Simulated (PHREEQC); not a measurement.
Consider water at 25 °C with 0.038 mol NaHCO3, 0.01 mol K2HPO4 and 0.00011 mol KCl per kg of water. Closed to the air; pH follows from the charge balance.

Model: ion-association model, phreeqc.dat, run in PHREEQC.

```tsv
quantity	before	after
pH	8.27	8.44
CO3-2 (mol/kgw)	0.000590	5.20e-6
NaHCO3 (mol/kgw)	0.000490	7.48e-8
```

Task: Name the change that produced these shifts.
A) 0.001 mol/kgw CO2 added
B) temperature from 25 to 35 °C
C) diluted 100-fold with water
D) 0.0037 mol/kgw Na2SO4 added
E) diluted 5-fold with water

Result: C, diluted 100-fold with water

Precipitation was switched off in this run.
